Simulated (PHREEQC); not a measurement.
Brine

Make-up at 9.8 °C: 0.00215 mol/kgw NaOH and 0.0445 mol/kgw MgCl2. Closed to the air; pH follows from the charge balance.

Equilibrium calculation in PHREEQC: ion-association model, wateq4f.dat.

**Question.** Give the saturation index SI = log(IAP/K) of Halite (NaCl), Brucite (Mg(OH)2), before anything precipitates. Which could form?

**Answer.** Halite -5.50; Brucite +2.30. Supersaturated: Brucite. (pH 11.00.)

At this temperature some constants are extrapolated from 25 °C, and those without enthalpy data are left unchanged.
